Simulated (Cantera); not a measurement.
What does this Cantera script print?

```python
import numpy as np
import cantera as ct

gas_names = """
    H2O H
""".split()
cond_names = """
    Hg(cr) Hg(L) HgO(s)
""".split()


def load(file, names, dense=False):
    # The tables refer to 1 bar. Condensed volumes are neglected.
    table = {s.name: s for s in ct.Species.list_from_file(file)}
    out = []
    for n in names:
        d = dict(table[n].input_data)
        d["thermo"] = dict(d["thermo"], **{"reference-pressure": 1e5})
        if dense:
            d["equation-of-state"] = {"model": "constant-volume", "density": "1e6 g/cm^3"}
        out.append(ct.Species.from_dict(d))
    return out


species = {s.name: s for s in load("nasa_gas.yaml", gas_names) + load("nasa_condensed.yaml", cond_names)}
# Each term lists the table entries of one substance; the one whose range holds T is used.
reactions = {
    'H2O(g) + Hg = 2 H(g) + HgO':
        [(-1, ['H2O']), (-1, ['Hg(cr)', 'Hg(L)']), (2, ['H']), (1, ['HgO(s)'])],
}


def pick(names, T):
    return next(species[n] for n in names if species[n].thermo.min_temp <= T <= species[n].thermo.max_temp)


results = []
for label, terms in reactions.items():
    print(label)
    print("     T/K   dH/kJ  dS/(J/K)   dG/kJ   log10 K")
    for T in [300, 373, 448, 523, 598, 673, 748]:
        used = [(nu, pick(names, T)) for nu, names in terms]
        dH = sum(nu * s.thermo.h(T) for nu, s in used) / 1e6
        dS = sum(nu * s.thermo.s(T) for nu, s in used) / 1e3
        dG = dH - T * dS / 1e3
        logK = -dG * 1e6 / (ct.gas_constant * T * np.log(10))
        results.append((label, T, dH, dS, dG, logK, [s.name for _, s in used]))
        print(f"{T:8g} {dH:8.1f} {dS:8.1f} {dG:8.1f} {logK:8.2f}")
```

Result:

```
H2O(g) + Hg = 2 H(g) + HgO
     T/K   dH/kJ  dS/(J/K)   dG/kJ   log10 K
     300    587.1     35.0    576.6  -100.39
     373    589.0     40.6    573.8   -80.35
     448    591.1     45.8    570.6   -66.52
     523    593.4     50.5    567.0   -56.62
     598    595.8     54.8    563.0   -49.18
     673    598.2     58.6    558.7   -43.37
     748    600.7     62.1    554.2   -38.70
```

Cantera with NASA thermochemical tables; ideal gases at 1 bar, condensed phases pure. Condensed species are held in their standard states even where they would react or evaporate.
